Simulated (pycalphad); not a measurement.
Source of the numbers: pycalphad with the COST 507 light-alloy database (1999); pressure 1 atm. These are 1990s assessments: newer ones move some temperatures and phases. The system is extrapolated from its subsystems; higher-order compounds may be missing. Kinetics are ignored, which matters at the lower temperatures.

**Question.** How does the equilibrium phase assembly of Ti-3.391V-8.628Si (wt.%) change on cooling from 2850 K to 525 K?

**Answer.** 
```
T (K)               phases above              phases below
------  ------------------------  ------------------------
1665.6                    LIQUID           LIQUID + SI3TI5
1609.5           LIQUID + SI3TI5  BCC_A2 + LIQUID + SI3TI5
1609.5  BCC_A2 + LIQUID + SI3TI5           BCC_A2 + SI3TI5
1360.4           BCC_A2 + SI3TI5   BCC_A2 + SI3TI5 + SITI3
1338.1   BCC_A2 + SI3TI5 + SITI3            BCC_A2 + SITI3
1037.9            BCC_A2 + SITI3   BCC_A2 + HCP_A3 + SITI3
```
Changes were sought between steps of 75 K, so a narrower field can be missed.

Database names, with the compositions (at.%) that they take in these runs: SI3TI5: Ti 64 Si 36; SITI3: Ti 75 Si 25. BCC_A2 is bcc; HCP_A3 is hcp.
